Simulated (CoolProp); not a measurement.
The fluid at 221.77 K and 10.4 MPa flows at 22 m/s in a round tube of 10 mm bore and 45 µm roughness, fully developed (64/Re and Nu = 3.66 if laminar; Colebrook and Gnielinski if turbulent). The same conditions are run with several fluids, on thermodynamics alone (safety and materials aside).

Values from CoolProp's reference Helmholtz-energy equation of state of each fluid (propane: Lemmon 2009; ethane: Bücker 2006; R1234yf: Lemmon 2022; n-hexane: Thol 2019; R507A: Lemmon 2003). Blends and air are pseudo-pure fits.

Rank propane, ethane, R1234yf, n-hexane, R507A by Reynolds number, highest first.

ethane (927000), R507A (697000), R1234yf (648000), propane (549000), n-hexane (189000)

```json
[
 {"fluid": "propane", "Darcy friction factor": "0.0296", "pressure drop (Pa/m)": "431000", "heat-transfer coefficient (W/(m² K))": "51100", "mass flow (kg/h)": "3740"},
 {"fluid": "ethane", "Darcy friction factor": "0.0295", "pressure drop (Pa/m)": "363000", "heat-transfer coefficient (W/(m² K))": "69400", "mass flow (kg/h)": "3160"},
 {"fluid": "R1234yf", "Darcy friction factor": "0.0296", "pressure drop (Pa/m)": "963000", "heat-transfer coefficient (W/(m² K))": "47200", "mass flow (kg/h)": "8370"},
 {"fluid": "n-hexane", "Darcy friction factor": "0.0300", "pressure drop (Pa/m)": "528000", "heat-transfer coefficient (W/(m² K))": "29000", "mass flow (kg/h)": "4530"},
 {"fluid": "R507A", "Darcy friction factor": "0.0296", "pressure drop (Pa/m)": "972000", "heat-transfer coefficient (W/(m² K))": "52400", "mass flow (kg/h)": "8440"}
]
```

Transport values come from each fluid's own correlations; those of R1234yf are estimates that may be off by 10 % or more.
